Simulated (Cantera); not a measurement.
Counterflow diffusion flame

A counterflow diffusion flame at 2.27 atm, nozzles 20 mm apart: fuel side C₂H₆ = 1 (molar parts) at 550 K, oxidiser side O₂ : N₂ = 0.24 : 0.76 (molar parts) at 575 K, fuel mass flux 1.2 times the oxidiser's; mixture-averaged transport, no radiation.

Cantera simulation using GRI-Mech 3.0 (53 species, 325 reactions); the numbers are that mechanism's predictions, not measurements. GRI-Mech 3.0 has no aromatics or soot, which form on the fuel side of real flames. The maximum strain rate includes the flame's own expansion and is several times the mean.

```csv
oxidiser flux (kg/m²/s),max strain (1/s),mean strain (1/s),T max (K),peak x OH,peak x H,peak x NO,peak x CO,peak x C₂H₂
0.57,260,43.1,2389,0.0106,0.00380,0.000614,0.0841,0.0535
0.87,388,65.7,2358,0.0108,0.00412,0.000536,0.0822,0.0520
1.3,567,98.2,2329,0.0110,0.00445,0.000478,0.0806,0.0502
2,850,151,2300,0.0112,0.00486,0.000427,0.0794,0.0481
3,1240,227,2276,0.0113,0.00526,0.000383,0.0786,0.0459
4.6,1860,348,2247,0.0113,0.00567,0.000334,0.0778,0.0433
6.9,2700,521,2216,0.0111,0.00602,0.000285,0.0773,0.0405
```
x: mole fraction; the columns are a selection and need not sum to one.
